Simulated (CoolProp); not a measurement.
A single-stage vapour-compression cycle with the fluid: evaporating at 231.15 K (dew point), condensing at 280.15 K (bubble point), superheat 2 K, subcooling 0 K, compressor efficiency 0.9, no pressure losses. The same conditions are run with several fluids, on thermodynamics alone (safety and materials aside).

Model: reference Helmholtz-energy equation of state of each fluid (R1234yf: Lemmon 2022; R115: Lemmon 2016; R1234ze(E): Thol 2016; R236FA: Pan 2012; dimethyl ether: Wu 2011; nitrous oxide: Lemmon 2006), in CoolProp.

```
fluid           cooling COP  pressure ratio  discharge temperature (K)  refrigerating effect (kJ/kg)  volumetric capacity (kJ/m³)
--------------  -----------  --------------  -------------------------  ----------------------------  ---------------------------
R1234yf                3.34            7.06                      287.4                           128                          436
R115                   3.15            6.12                      280.2                          79.6                          589
R1234ze(E)             3.42            8.43                      291.1                           147                          290
R236FA                 3.38            11.0                      284.7                           123                          126
dimethyl ether         3.56            7.54                      315.4                           376                          409
nitrous oxide          2.97            4.26                      335.7                           217                         4860
```
